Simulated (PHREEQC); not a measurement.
Part of a PHREEQC output (ion-association model, phreeqc.dat) (species under 1e-09 mol/kgw left out):

```
Initial solution 1.

-----------------------------Solution composition------------------------------

	Elements           Molality       Moles

	Cl                5.600e-02   5.600e-02
	Mg                2.200e-04   2.200e-04
	Na                6.600e-04   6.600e-04
	S(6)              5.500e-04   5.500e-04

----------------------------Description of solution----------------------------

                                       pH  =   1.326      Charge balance
                                       pe  =   4.000
    Specific Conductance (µS/cm,  25°C)  = 20567
                        Density (g/cm³)  =   0.99812
                               Volume (L)  =   1.00400
                        Activity of water  =   0.998
                 Ionic strength (mol/kgw)  =   5.708e-02
                       Mass of water (kg)  =   1.000e+00
                 Total alkalinity (eq/kg)  =  -5.600e-02
                       Temperature (°C)  =  25.00
                  Electrical balance (eq)  =  -7.058e-17
 Percent error, 100*(Cat-|An|)/(Cat+|An|)  =  -0.00
                               Iterations  =   9
                                  Total H  = 1.110684e+02
                                  Total O  = 5.550842e+01

----------------------------Distribution of species----------------------------

                                               Log       Log       Log    mole V
   Species          Molality    Activity  Molality  Activity     Gamma  cm³/mol

   H+              5.561e-02   4.718e-02    -1.255    -1.326    -0.071      0.00
   H2O             5.551e+01   9.981e-01     1.744    -0.001     0.000     18.07
Cl            5.600e-02
   Cl-             5.600e-02   4.512e-02    -1.252    -1.346    -0.094     18.27
Mg            2.200e-04
   Mg+2            2.184e-04   1.024e-04    -3.661    -3.990    -0.329    -21.28
   MgSO4           1.645e-06   1.667e-06    -5.784    -5.778     0.006      5.84
Na            6.600e-04
   Na+             6.598e-04   5.392e-04    -3.181    -3.268    -0.088     -1.19
   NaSO4-          2.287e-07   1.878e-07    -6.641    -6.726    -0.086     15.59
S(6)          5.500e-04
   HSO4-           3.917e-04   3.187e-04    -3.407    -3.497    -0.090     40.47
   SO4-2           1.564e-04   6.948e-05    -3.806    -4.158    -0.352     15.30
   MgSO4           1.645e-06   1.667e-06    -5.784    -5.778     0.006      5.84
   NaSO4-          2.287e-07   1.878e-07    -6.641    -6.726    -0.086     15.59

------------------------------Saturation indices-------------------------------

  Phase               SI** log IAP   log K(298 K,   1 atm)

  H2(g)           -10.70    -13.80   -3.10  H2
  H2O(g)           -1.50     -0.00    1.50  H2O
  Halite           -6.18     -4.61    1.57  NaCl
  O2(g)           -61.88    -64.78   -2.89  O2

**For a gas, SI = log10(fugacity). Fugacity = pressure * phi / 1 atm.
  For ideal gases, phi = 1.
```

Task: What share of the S does its main species hold, and what mean charge does dissolved S carry?

Result: HSO4- holds 71 % of the S; over all its species the charge per S is -1.28.

This is a speciation only: nothing precipitates in the calculation. Rows of some solids may be left out of the saturation table. The pe isn't typed and stays at its default of 4, so the indices of metals, sulfur and redox gases mean little.
